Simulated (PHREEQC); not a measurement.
0.1 mol of Quartz (SiO2) is brought to equilibrium with 1 kg of water holding 0.001 mol NaCl, at 25 °C, the pH being set by adding NaOH or HCl. Oxygen alone is held at its pressure in air (log pO2 = -0.68). The system is closed to CO2. The run lets Quartz precipitate or redissolve, and no other solid.

All values are PHREEQC results (ion-association model, wateq4f.dat), not measurements.

```csv
pH,dissolved Si (mol/kgw),H3SiO4- (mol/kgw)
4,0.000105,1.60e-10
4.75,0.000105,8.99e-10
5.12,0.000105,2.11e-9
5.88,0.000105,1.21e-8
6.25,0.000105,2.84e-8
7,0.000105,1.60e-7
7.75,0.000105,8.99e-7
8.12,0.000107,2.11e-6
8.88,0.000117,1.21e-5
9.25,0.000133,2.84e-5
10,0.000265,0.000161
```
